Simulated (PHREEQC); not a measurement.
Part of a PHREEQC output (ion-association model, wateq4f.dat) (species under 1e-09 mol/kgw left out):

```
Initial solution 1.

-----------------------------Solution composition------------------------------

	Elements           Molality       Moles

	Cl                3.900e-03   3.900e-03
	Na                1.809e-01   1.809e-01
	P                 1.300e-01   1.300e-01

----------------------------Description of solution----------------------------

                                       pH  =   6.509      Charge balance
                                       pe  =   4.000
                        Activity of water  =   0.995
                 Ionic strength (mol/kgw)  =   2.194e-01
                       Mass of water (kg)  =   1.000e+00
                 Total alkalinity (eq/kg)  =   4.700e-02
                       Temperature (°C)  =  25.00
                  Electrical balance (eq)  =   5.851e-14
 Percent error, 100*(Cat-|An|)/(Cat+|An|)  =   0.00
                               Iterations  =   7
                                  Total H  = 1.112254e+02
                                  Total O  = 5.602622e+01

----------------------------Distribution of species----------------------------

                                               Log       Log       Log    mole V
   Species          Molality    Activity  Molality  Activity     Gamma  cm³/mol

   H+              3.897e-07   3.094e-07    -6.409    -6.509    -0.100      0.00
   OH-             4.601e-08   3.218e-08    -7.337    -7.492    -0.155     (0)
   H2O             5.551e+01   9.947e-01     1.744    -0.002     0.000     18.07
Cl            3.900e-03
   Cl-             3.900e-03   2.748e-03    -2.409    -2.561    -0.152     (0)
Na            1.809e-01
   Na+             1.767e-01   1.305e-01    -0.753    -0.884    -0.131     (0)
   NaHPO4-         4.238e-03   3.138e-03    -2.373    -2.503    -0.130     (0)
P             1.300e-01
   H2PO4-          8.299e-02   6.146e-02    -1.081    -1.211    -0.130     (0)
   HPO4-2          4.276e-02   1.233e-02    -1.369    -1.909    -0.540     (0)
   NaHPO4-         4.238e-03   3.138e-03    -2.373    -2.503    -0.130     (0)
   H3PO4           2.662e-06   2.800e-06    -5.575    -5.553     0.022     (0)
   PO4-3           2.949e-07   1.796e-08    -6.530    -7.746    -1.215     (0)

------------------------------Saturation indices-------------------------------

  Phase               SI** log IAP   log K(298 K,   1 atm)

  H2(g)           -21.02    -24.17   -3.15  H2
  H2O(g)           -1.51     -0.00    1.51  H2O
  Halite           -5.03     -3.45    1.58  NaCl
  O2(g)           -41.15    -44.05   -2.89  O2

**For a gas, SI = log10(fugacity). Fugacity = pressure * phi / 1 atm.
  For ideal gases, phi = 1.
```

Question: What share of the P does its main species hold, and what mean charge does dissolved P carry?

Answer: H2PO4- holds 64 % of the P; over all its species the charge per P is -1.33.

No solid was allowed to form. H3PO4, which wateq4f.dat lacks, is added to it with the constant of phreeqc.dat. Rows of some solids may be left out of the saturation table. The pe isn't typed and stays at its default of 4, so the indices of metals, sulfur and redox gases mean little.
